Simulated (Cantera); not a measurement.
Input: 1 mol Si₃N₄, a varied amount of CO₂, 1.1 mol H₂, held at 42.0 mbar.

Method: chemical equilibrium by Gibbs-energy minimisation in Cantera with the NASA 1993 tables (ideal gas, pure condensed phases). Candidate condensed phases: C, C₆H₆, C₇H₈, C₈H₁₈, H₂O, Si, SiC, SiO₂, Si₂N₂O, Si₃N₄; 151 gas species. Mutual solubility and eutectic melting of coexisting phases are not modelled. Equilibrium is a limit: real reactors are often held back by kinetics, nucleation or transport.

Stable condensed phases, one row left out:

```
T in °C \ n(CO₂) in mol
         0.071  0.12  0.17  0.22  0.27  0.31  0.36  0.41  0.46
   1900      A     A     A     A     A     A     A     A     A
   1800      A     A     A     A     A     A     A     A     A
   1700      A     A     A     A     A     A     A     A     A
   1600      B     B     B     B     B     B     B     B     B
   1500      C     C     D     D     D     D     D     D     D
   1400      D     D     D     D     D     D     D     D     D
   1300      D     D     D     D     D     D     D     D     D
   1200      D     D     D     D     D     D     D     D     D
   1100      D     D     D     D     D     E     E     E     E
    900      F     F     F     F     F     F     F     F     F
    800      F     F     F     F     F     F     F     F     F
```

A: Si + SiC; B: Si + SiC + Si₂N₂O; C: Si + SiC + Si₂N₂O + Si₃N₄; D: SiC + Si₂N₂O + Si₃N₄; E: C + SiC + Si₂N₂O + Si₃N₄; F: C + Si₂N₂O + Si₃N₄.

Question: Give the row for 1000 °C.

Answer: 0.071: C + SiC + Si₂N₂O + Si₃N₄; 0.12: C + Si₂N₂O + Si₃N₄; 0.17: C + Si₂N₂O + Si₃N₄; 0.22: C + Si₂N₂O + Si₃N₄; 0.27: C + Si₂N₂O + Si₃N₄; 0.31: C + Si₂N₂O + Si₃N₄; 0.36: C + Si₂N₂O + Si₃N₄; 0.41: C + Si₂N₂O + Si₃N₄; 0.46: C + Si₂N₂O + Si₃N₄.
